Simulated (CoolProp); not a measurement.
A single-stage vapour-compression cycle with the fluid: evaporating at 221.15 K (dew point), condensing at 266.15 K (bubble point), superheat 2 K, subcooling 8 K, compressor efficiency 0.75, no pressure losses. The same conditions are run with several fluids, on thermodynamics alone (safety and materials aside).

Values from CoolProp's reference Helmholtz-energy equation of state of each fluid (R125: Lemmon 2005; isobutene: Lemmon 2005; C2F6 (R116): Lemmon 2006; isobutane: Bücker 2006; dimethyl ether: Wu 2011; R1123: Akasaka 2020).

| fluid | cooling COP | pressure ratio | discharge temperature (K) | refrigerating effect (kJ/kg) | volumetric capacity (kJ/m³) |
|---|---|---|---|---|---|
| R125 | 3.16 | 6.41 | 285.5 | 125 | 699 |
| isobutene | 3.32 | 8.88 | 299.6 | 355 | 124 |
| C2F6 (R116) | 2.74 | 4.47 | 273.6 | 65.3 | 1850 |
| isobutane | 3.31 | 8.11 | 291.5 | 322 | 153 |
| dimethyl ether | 3.29 | 7.93 | 318.9 | 415 | 273 |
| R1123 | 3.16 | 5.51 | 301.3 | 170 | 1260 |
